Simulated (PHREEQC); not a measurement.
Consider water at 80 °C with 0.011 mol/kgw NaOH and 0.00092 mol/kgw Na2SiO3. Closed to the air; pH follows from the charge balance.

All values are PHREEQC results (ion-association model, phreeqc.dat), not measurements.

Task: Give the saturation index SI = log(IAP/K) of Quartz (SiO2), Chalcedony (SiO2), SiO2(a) (SiO2), before anything precipitates. Which could form?

Result: Quartz -1.21; Chalcedony -1.49; SiO2(a) -2.17. All of them are undersaturated. (pH 10.61.)

Away from 25 °C the constants follow the database's enthalpies or fits; those with neither stay at their 25 °C values.
